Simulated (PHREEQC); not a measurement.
Synthetic water in mmol/kgw, 5 °C, pH 5.73, pe 9.7:

```tsv
constituent	mmol/kgw
Na	0.0023
K	0.00831
Ca	0.0101
Mg	0.00265
Cl	0.00449
S(6)	0.00414
Alkalinity (meq/kgw)	0.0241
Ba	5.2e-06
```

Valence states are taken as typed.

Equilibrium calculation in PHREEQC: ion-association model, wateq4f.dat.

Each row changes one thing in this solution. This is a speciation only: nothing precipitates in the calculation.

| case | CO2 (mol/kgw) | HCO3- (mol/kgw) | CaSO4 (mol/kgw) | CaHCO3+ (mol/kgw) | MgSO4 (mol/kgw) | MgHCO3+ (mol/kgw) | SI of Barite (BaSO4) | SI of Gypsum (CaSO4:2H2O) |
|---|---|---|---|---|---|---|---|---|
| as made | 0.000158 | 2.60e-5 | 6.37e-9 | 2.02e-9 | 1.38e-9 | 7.45e-10 | -3.34 | -5.81 |
| temperature from 5 to 80 °C at the same typed pH | 0.000104 | 2.58e-5 | 1.18e-8 | 4.72e-9 | 7.80e-9 | 1.25e-9 | -4.17 | -5.67 |
| Ba from 5.2e-06 to 1.56e-05 mmol/kgw | 0.000158 | 2.60e-5 | 6.37e-9 | 2.02e-9 | 1.38e-9 | 7.45e-10 | -2.86 | -5.81 |
| K from 0.00831 to 0.0166 mmol/kgw | 0.000157 | 2.60e-5 | 6.35e-9 | 2.02e-9 | 1.38e-9 | 7.44e-10 | -3.34 | -5.81 |
| all concentrations times 4 at the same typed pH | 0.000591 | 9.83e-5 | (withheld) | 2.95e-8 | 2.06e-8 | (withheld) | -2.17 | -4.63 |

Task: Complete the blanks.

Result: 
- all concentrations times 4 at the same typed pH, CaSO4 (mol/kgw): 9.52e-8
- all concentrations times 4 at the same typed pH, MgHCO3+ (mol/kgw): 1.09e-8

Complexes and solids missing from the database can't appear. Constants without temperature data keep their 25 °C values here.
